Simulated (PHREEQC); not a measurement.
Part of a PHREEQC output (ion-association model, phreeqc.dat) (species under 1e-09 mol/kgw left out):

```
Initial solution 1.

-----------------------------Solution composition------------------------------

	Elements           Molality       Moles

	K                 6.100e-02   6.100e-02
	Na                3.800e-02   3.800e-02
	Si                1.900e-02   1.900e-02

----------------------------Description of solution----------------------------

                                       pH  =  12.901      Charge balance
                                       pe  =   4.000
    Specific Conductance (µS/cm,  20°C)  = 15187
                        Density (g/cm³)  =   1.00395
                               Volume (L)  =   1.00232
                        Activity of water  =   0.997
                 Ionic strength (mol/kgw)  =   1.073e-01
                       Mass of water (kg)  =   1.000e+00
                 Total alkalinity (eq/kg)  =   9.900e-02
                       Temperature (°C)  =  20.00
                  Electrical balance (eq)  =  -1.665e-16
 Percent error, 100*(Cat-|An|)/(Cat+|An|)  =  -0.00
                               Iterations  =  10
                                  Total H  = 1.111328e+02
                                  Total O  = 5.565391e+01

----------------------------Distribution of species----------------------------

                                               Log       Log       Log    mole V
   Species          Molality    Activity  Molality  Activity     Gamma  cm³/mol

   OH-             7.169e-02   5.433e-02    -1.145    -1.265    -0.120     -3.95
   H2O             5.551e+01   9.968e-01     1.744    -0.001     0.000     18.05
K             6.100e-02
   K+              6.100e-02   4.640e-02    -1.215    -1.333    -0.119      9.07
Na            3.800e-02
   Na+             3.800e-02   2.974e-02    -1.420    -1.527    -0.106     -1.35
Si            1.900e-02
   H3SiO4-         1.067e-02   8.174e-03    -1.972    -2.088    -0.116     28.10
   H2SiO4-2        8.317e-03   3.166e-03    -2.080    -2.500    -0.420     (0)
   H4SiO4          8.130e-06   8.333e-06    -5.090    -5.079     0.011     52.53

------------------------------Saturation indices-------------------------------

  Phase               SI** log IAP   log K(293 K,   1 atm)

  Chalcedony       -1.47     -5.08   -3.61  SiO2
  H2(g)           -33.84    -36.93   -3.09  H2
  H2O(g)           -1.64     -0.00    1.63  H2O
  O2(g)           -17.31    -20.16   -2.85  O2
  Quartz           -1.02     -5.08   -4.06  SiO2
  SiO2(a)          -2.32     -5.08   -2.75  SiO2

**For a gas, SI = log10(fugacity). Fugacity = pressure * phi / 1 atm.
  For ideal gases, phi = 1.
```

Q: What share of the Si does its main species hold, and what mean charge does dissolved Si carry?

A: H3SiO4- holds 56 % of the Si; over all its species the charge per Si is -1.44.

No solid was allowed to form. Species that the database lacks are ignored. Rows of some solids may be left out of the saturation table. The pe isn't typed and stays at its default of 4, so the indices of metals, sulfur and redox gases mean little. The printed conductance leaves out ions that have no diffusion coefficient in the database.
